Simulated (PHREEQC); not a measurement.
PHREEQC input (ion-association model, wateq4f.dat):

```
SOLUTION 1
  temp 25
  units mmol/kgw
  pH 7 charge
  B 7.4
  F 29.6
  Cu(2) 3.7
  S(6) 0.066
  Ca 0.066
  Cl 48
  Na 48
END
```

Output (species under 1e-12 mol/kgw left out):

```
Initial solution 1.

-----------------------------Solution composition------------------------------

	Elements           Molality       Moles

	B                 7.400e-03   7.400e-03
	Ca                6.600e-05   6.600e-05
	Cl                4.800e-02   4.800e-02
	Cu(2)             3.700e-03   3.700e-03
	F                 2.960e-02   2.960e-02
	Na                4.800e-02   4.800e-02
	S(6)              6.600e-05   6.600e-05

----------------------------Description of solution----------------------------

                                       pH  =   2.944      Charge balance
                                       pe  =   4.000
                        Activity of water  =   0.998
                 Ionic strength (mol/kgw)  =   6.008e-02
                       Mass of water (kg)  =   1.000e+00
                 Total alkalinity (eq/kg)  =  -2.220e-02
                       Temperature (°C)  =  25.00
                  Electrical balance (eq)  =  -1.755e-11
 Percent error, 100*(Cat-|An|)/(Cat+|An|)  =  -0.00
                               Iterations  =   7
                                  Total H  = 1.110217e+02
                                  Total O  = 5.551109e+01

----------------------------Distribution of species----------------------------

                                               Log       Log       Log    mole V
   Species          Molality    Activity  Molality  Activity     Gamma  cm³/mol

   H+              1.344e-03   1.137e-03    -2.872    -2.944    -0.072      0.00
   OH-             1.100e-11   8.787e-12   -10.959   -11.056    -0.098     (0)
   H2O             5.551e+01   9.981e-01     1.744    -0.001     0.000     18.07
B             7.400e-03
   BF4-            5.369e-03   4.225e-03    -2.270    -2.374    -0.104     (0)
   H3BO3           1.158e-03   1.174e-03    -2.936    -2.930     0.006     (0)
   BF3OH-          6.120e-04   4.816e-04    -3.213    -3.317    -0.104     (0)
   BF2(OH)2-       2.592e-04   2.040e-04    -3.586    -3.690    -0.104     (0)
   BF(OH)3-        1.123e-06   8.838e-07    -5.950    -6.054    -0.104     (0)
   H2BO3-          7.553e-10   5.944e-10    -9.122    -9.226    -0.104     (0)
Ca            6.600e-05
   Ca+2            6.528e-05   2.939e-05    -4.185    -4.532    -0.347     (0)
   CaF+            5.907e-07   4.839e-07    -6.229    -6.315    -0.087     (0)
   CaSO4           1.279e-07   1.297e-07    -6.893    -6.887     0.006     (0)
   CaHSO4+         1.066e-09   8.641e-10    -8.972    -9.063    -0.091     (0)
Cl            4.800e-02
   Cl-             4.779e-02   3.826e-02    -1.321    -1.417    -0.097     (0)
   CuCl+           2.015e-04   1.621e-04    -3.696    -3.790    -0.095     (0)
   CuCl2           3.285e-06   3.330e-06    -5.484    -5.478     0.006     (0)
   CuCl3-          5.621e-10   4.521e-10    -9.250    -9.345    -0.095     (0)
Cu(2)         3.700e-03
   Cu+2            3.421e-03   1.574e-03    -2.466    -2.803    -0.337     (0)
   CuCl+           2.015e-04   1.621e-04    -3.696    -3.790    -0.095     (0)
   CuF+            6.680e-05   5.415e-05    -4.175    -4.266    -0.091     (0)
   CuSO4           7.013e-06   7.110e-06    -5.154    -5.148     0.006     (0)
   CuCl2           3.285e-06   3.330e-06    -5.484    -5.478     0.006     (0)
   CuOH+           1.718e-08   1.382e-08    -7.765    -7.860    -0.095     (0)
   CuCl3-          5.621e-10   4.521e-10    -9.250    -9.345    -0.095     (0)
   Cu2(OH)2+2      1.935e-10   8.354e-11    -9.713   -10.078    -0.365     (0)
   Cu(OH)2         2.499e-11   2.534e-11   -10.602   -10.596     0.006     (0)
F             2.960e-02
   BF4-            5.369e-03   4.225e-03    -2.270    -2.374    -0.104     (0)
   HF              3.179e-03   3.224e-03    -2.498    -2.492     0.006     (0)
   F-              2.366e-03   1.890e-03    -2.626    -2.723    -0.098     (0)
   BF3OH-          6.120e-04   4.816e-04    -3.213    -3.317    -0.104     (0)
   BF2(OH)2-       2.592e-04   2.040e-04    -3.586    -3.690    -0.104     (0)
   CuF+            6.680e-05   5.415e-05    -4.175    -4.266    -0.091     (0)
   NaF             4.181e-05   4.240e-05    -4.379    -4.373     0.006     (0)
   HF2-            2.927e-05   2.338e-05    -4.534    -4.631    -0.098     (0)
   H2F2            2.671e-05   2.708e-05    -4.573    -4.567     0.006     (0)
   BF(OH)3-        1.123e-06   8.838e-07    -5.950    -6.054    -0.104     (0)
   CaF+            5.907e-07   4.839e-07    -6.229    -6.315    -0.087     (0)
Na            4.800e-02
   Na+             4.795e-02   3.897e-02    -1.319    -1.409    -0.090     (0)
   NaF             4.181e-05   4.240e-05    -4.379    -4.373     0.006     (0)
   NaSO4-          5.281e-06   4.321e-06    -5.277    -5.364    -0.087     (0)
S(6)          6.600e-05
   SO4-2           5.056e-05   2.212e-05    -4.296    -4.655    -0.359     (0)
   CuSO4           7.013e-06   7.110e-06    -5.154    -5.148     0.006     (0)
   NaSO4-          5.281e-06   4.321e-06    -5.277    -5.364    -0.087     (0)
   HSO4-           3.021e-06   2.446e-06    -5.520    -5.612    -0.092     (0)
   CaSO4           1.279e-07   1.297e-07    -6.893    -6.887     0.006     (0)
   CaHSO4+         1.066e-09   8.641e-10    -8.972    -9.063    -0.091     (0)

------------------------------Saturation indices-------------------------------

  Phase               SI** log IAP   log K(298 K,   1 atm)

  Antlerite        -9.58     -1.29    8.29  Cu3(OH)4SO4
  Atacamite        -5.53      1.81    7.34  Cu2(OH)3Cl
  Brochantite     -13.55      1.79   15.34  Cu4(OH)6SO4
  Chalcanthite     -4.82     -7.46   -2.64  CuSO4:5H2O
  Cu(OH)2          -5.56      3.08    8.64  Cu(OH)2
  CuF2             -7.63     -8.25   -0.62  CuF2
  CuF2:2H2O        -3.70     -8.25   -4.55  CuF2:2H2O
  CuOCuSO4        -15.90     -4.37   11.53  CuO:CuSO4
  CuSO4           -10.47     -7.46    3.01  CuSO4
  Fluorite          0.62     -9.98  -10.60  CaF2
  Gypsum           -4.61     -9.19   -4.58  CaSO4:2H2O
  H2(g)           -13.89    -17.04   -3.15  H2
  H2O(g)           -1.51     -0.00    1.51  H2O
  Halite           -4.41     -2.83    1.58  NaCl
  Langite         -15.00      1.79   16.79  Cu4(OH)6SO4:H2O
  Melanothallite   -9.37     -5.64    3.73  CuCl2
  Mirabilite       -6.37     -7.48   -1.11  Na2SO4:10H2O
  O2(g)           -55.41    -58.30   -2.89  O2
  Portlandite     -21.45      1.35   22.80  Ca(OH)2
  Tenorite         -4.54      3.08    7.62  CuO
  Thenardite       -7.29     -7.47   -0.18  Na2SO4

**For a gas, SI = log10(fugacity). Fugacity = pressure * phi / 1 atm.
  For ideal gases, phi = 1.
```

No solid was allowed to form. Examples of supersaturated solids here: Fluorite. Others may be too. Real BF4- forms and hydrolyses slowly; the run takes it at equilibrium. Rows of some solids may be left out of the saturation table. The pe isn't typed and stays at its default of 4, so the indices of metals, sulfur and redox gases mean little.
